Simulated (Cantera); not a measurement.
Thermodynamics of silicon carbide growth, feed CH₃SiCl₃ + HCl + H₂

Charge: 1 mol CH₃SiCl₃, 0.55 mol HCl, a varied amount of H₂, equilibrated at 1.33 mbar.

Method: chemical equilibrium by Gibbs-energy minimisation in Cantera with the NASA 1993 tables (ideal gas, pure condensed phases). Candidate condensed phases: C, C₆H₆, C₇H₈, C₈H₁₈, Si, SiC; 109 gas species. The feed counts by its element totals alone. The tables' values for SiCl₃ are old estimates. Rates play no part.

Stable condensed phases:

```
T in K \ n(H₂) in mol
           70  250  430  600  780  960 1100
   2200     A    B    B    B    B    B    B
   2100     C    A    B    B    B    B    B
   2000     C    C    C    A    B    B    B
   1900     D    D    D    D    D    D    D
   1800     D    D    D    D    D    D    D
   1700     D    D    D    D    D    D    D
   1600     C    D    D    D    D    D    D
   1500     C    D    D    D    D    D    D
   1400     C    D    D    D    D    D    D
   1300     C    D    D    D    D    D    D
   1200     D    D    D    D    D    D    D
   1100     D    D    D    D    D    D    D
   1000     D    D    D    D    D    D    D
```

A: C; B: gas only; C: C + SiC; D: SiC.
